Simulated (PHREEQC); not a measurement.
**Metal-bearing waste water: an equilibrium model**

Consider water at 25 °C with 23 mmol/kgw ZnSO4, 0.23 mmol/kgw ZnCl2 and 150 mmol/kgw Na2SO4. Closed to the air; pH follows from the charge balance.

Computed with PHREEQC (ion-association model, wateq4f.dat).

Q: Give the saturation index SI = log(IAP/K) of Goslarite (ZnSO4:7H2O), Zn(OH)2-e (Zn(OH)2), Zn4(OH)6SO4 (Zn4(OH)6SO4), Halite (NaCl), Zn(OH)2-a (Zn(OH)2), Mirabilite (Na2SO4:10H2O), before anything precipitates. Which could form?

A: Goslarite -2.42; Zn(OH)2-e -2.00; Zn4(OH)6SO4 -4.26; Halite -5.83; Zn(OH)2-a -2.95; Mirabilite -1.96. All of them are undersaturated. (pH 6.14.)
